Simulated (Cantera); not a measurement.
A closed system holds: 1 mol CHF₃, 0.91 mol F₂, 3.1 mol H₂, at 3350 K and 580 Pa.

These are equilibrium values from Cantera (NASA tables, ideal gas, pure condensed phases), not measurements of a reactor. Candidate condensed phases: C, C₆H₆, C₇H₈, C₈H₁₈; 95 gas species. Rates play no part.

Base state: H 0.443, HF 0.280, F 0.204, C 0.0359, C₃ 0.0136, CF 0.00938, C₂ 0.00710, H₂ 0.00663 (mole fractions); condensed: gas only.

Problem. What changes in the equilibrium state with this change: F₂ from 0.91 to 0.045 mol?

Solution. 
```json
[
 {"species": "H", "before": "0.443", "after": "0.573"},
 {"species": "HF", "before": "0.280", "after": "0.220"},
 {"species": "F", "before": "0.204", "after": "0.124"},
 {"species": "H₂", "before": "0.00663", "after": "0.0111"},
 {"species": "C₃", "before": "0.0136", "after": "0.0166"},
 {"species": "C", "before": "0.0359", "after": "0.0383"},
 {"species": "CF₂", "before": "6.46e-5", "after": "2.56e-5"},
 {"species": "C₂H₂ (acetylene)", "before": "4.45e-5", "after": "8.54e-5"},
 {"species": "CF", "before": "0.00938", "after": "0.00611"}
]
```

Problem. What changes in the equilibrium state with this change: temperature from 3350 K to 798 K?

Solution. 
```tsv
species	before	after
HF	0.280	0.802
H₂	0.00663	0.197
CH₄	<1e-9	0.000314
H	0.443	<1e-9
F	0.204	<1e-9
C	0.0359	<1e-9
C₃	0.0136	<1e-9
CF	0.00938	<1e-9
C₂	0.00710	<1e-9
C(graphite), mol	0	0.998
```

Problem. What changes in the equilibrium state with this change: pressure from 580 Pa to 10000 Pa?

Solution. 
| species | before | after |
|---|---|---|
| HF | 0.280 | 0.592 |
| H | 0.443 | 0.268 |
| H₂ | 0.00663 | 0.0419 |
| F | 0.204 | 0.0414 |
| C | 0.0359 | 0.00695 |
| C₃ | 0.0136 | 0.0294 |
| C₄H₂ | 1.25e-7 | 9.80e-5 |
| C₂H₂ (vinylidene) | 2.88e-7 | 2.03e-5 |
